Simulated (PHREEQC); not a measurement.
PHREEQC input (ion-association model, phreeqc.dat):

```
SOLUTION 1
  temp 25
  units mmol/kgw
  pH 7 charge
  S(6) 12.18
  Zn 8.2
  Mg 0.18
END
```

Output (species under 1e-08 mol/kgw left out):

```
Initial solution 1.

-----------------------------Solution composition------------------------------

	Elements           Molality       Moles

	Mg                1.800e-04   1.800e-04
	S(6)              1.218e-02   1.218e-02
	Zn                8.200e-03   8.200e-03

----------------------------Description of solution----------------------------

                                       pH  =   2.317      Charge balance
                                       pe  =   4.000
    Specific Conductance (µS/cm,  25°C)  = 3212
                        Density (g/cm³)  =   0.99865
                               Volume (L)  =   1.00307
                        Activity of water  =   1.000
                 Ionic strength (mol/kgw)  =   2.959e-02
                       Mass of water (kg)  =   1.000e+00
                 Total alkalinity (eq/kg)  =  -7.600e-03
                       Temperature (°C)  =  25.00
                  Electrical balance (eq)  =   8.007e-15
 Percent error, 100*(Cat-|An|)/(Cat+|An|)  =   0.00
                               Iterations  =  10
                                  Total H  = 1.110200e+02
                                  Total O  = 5.555494e+01

----------------------------Distribution of species----------------------------

                                               Log       Log       Log    mole V
   Species          Molality    Activity  Molality  Activity     Gamma  cm³/mol

   H+              5.509e-03   4.818e-03    -2.259    -2.317    -0.058      0.00
   H2O             5.551e+01   9.996e-01     1.744    -0.000     0.000     18.07
Mg            1.800e-04
   Mg+2            1.213e-04   6.639e-05    -3.916    -4.178    -0.262    -21.43
   MgSO4           5.869e-05   5.909e-05    -4.231    -4.228     0.003      5.84
S(6)          1.218e-02
   SO4-2           7.148e-03   3.797e-03    -2.146    -2.421    -0.275     15.04
   ZnSO4           2.576e-03   2.593e-03    -2.589    -2.586     0.003     21.71
   HSO4-           2.091e-03   1.779e-03    -2.680    -2.750    -0.070     40.41
   Zn(SO4)2-2      1.530e-04   8.003e-05    -3.815    -4.097    -0.281    -12.39
   MgSO4           5.869e-05   5.909e-05    -4.231    -4.228     0.003      5.84
Zn            8.200e-03
   Zn+2            5.471e-03   2.914e-03    -2.262    -2.536    -0.274    -24.97
   ZnSO4           2.576e-03   2.593e-03    -2.589    -2.586     0.003     21.71
   Zn(SO4)2-2      1.530e-04   8.003e-05    -3.815    -4.097    -0.281    -12.39

------------------------------Saturation indices-------------------------------

  Phase               SI** log IAP   log K(298 K,   1 atm)

  H2(g)           -12.68    -15.78   -3.10  H2
  H2O(g)           -1.50     -0.00    1.50  H2O
  O2(g)           -57.92    -60.81   -2.89  O2
  Zn(OH)2(e)       -9.40      2.10   11.50  Zn(OH)2

**For a gas, SI = log10(fugacity). Fugacity = pressure * phi / 1 atm.
  For ideal gases, phi = 1.
```

This is a speciation only: nothing precipitates in the calculation. Rows of some solids may be left out of the saturation table. The pe isn't typed and stays at its default of 4, so the indices of metals, sulfur and redox gases mean little.
